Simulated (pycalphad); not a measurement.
Computed with pycalphad from the COST 507 light-alloy database (1999), at 1 atm. The data set is of 1999 and partly superseded. Phase fractions are per mole of atoms.

Q: Give the equilibrium state of Mg-1.32Cu-13.09Si (at.%) at 817 °C.

A: LIQUID, fraction 0.768, with 1.7 Cu, 7.0 Si at.%; MG2SI, fraction 0.232, with no Cu, 33.3 Si at.%.

Q: Give the equilibrium state of Mg-1.32Cu-13.09Si (at.%) at 257 °C.

A: HCP_A3, fraction 0.568, with <0.01 Cu, <0.01 Si at.%; MG2SI, fraction 0.393, with no Cu, 33.3 Si at.%; CUMG2, fraction 0.040, with 33.3 Cu, no Si at.%.

Database names, with the compositions (at.%) that they take in these runs: MG2SI: Mg 67 Si 33; CUMG2: Mg 67 Cu 33. HCP_A3 is hcp. An entry "none" or "no" means that the model of the phase leaves that element out.
